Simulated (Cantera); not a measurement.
# Adiabatic ignition

An adiabatic, constant-volume homogeneous reactor starts with 5.31 % C2H4, 19.9 % O2, 74.8 % N2, equivalence ratio 0.80, at 1025 K and 0.365 atm.

Detailed kinetics in Cantera: GRI-Mech 3.0 (53 species, 325 reactions). GRI-Mech 3.0 was tuned for natural gas; its chemistry of ethylene as a main component is partial and can be far from experiment.

```csv
t (s),T (K),P (bar),x C2H4,x O2,x CO2,x H,x OH
3.00e-6,1025,0.370,0.0531,0.199,<1e-12,<1e-12,<1e-12
1.26e-5,1025,0.370,0.0531,0.199,<1e-12,<1e-12,<1e-12
5.27e-5,1025,0.370,0.0531,0.199,<1e-12,<1e-12,<1e-12
0.000221,1025,0.370,0.0531,0.199,<1e-12,<1e-12,<1e-12
0.000924,1025,0.370,0.0531,0.199,<1e-12,<1e-12,<1e-12
0.00387,1025,0.370,0.0531,0.199,<1e-12,<1e-12,<1e-12
0.0162,1025,0.370,0.0531,0.199,<1e-12,<1e-12,<1e-12
0.0680,2700,1.01,<1e-12,0.0442,0.0701,0.00443,0.0163
0.285,2700,1.01,<1e-12,0.0442,0.0701,0.00443,0.0163
1.19,2700,1.01,<1e-12,0.0442,0.0701,0.00443,0.0163
5.00,2700,1.01,<1e-12,0.0442,0.0701,0.00443,0.0163
```
x: mole fraction; the columns are a selection and need not sum to one.

The time of steepest temperature rise is 44.7 ms and the temperature at 5.00 s comes out as 2700 K. The equilibrium temperature comes out as 2700 K and the x(C2H4) at 5.00 s is <1e-12 (gas-phase equilibrium <1e-12). The x(O2) at 5.00 s is 0.0442 (gas-phase equilibrium 0.0442) and the x(CO2) at 5.00 s comes out as 0.0701 (gas-phase equilibrium 0.0701).
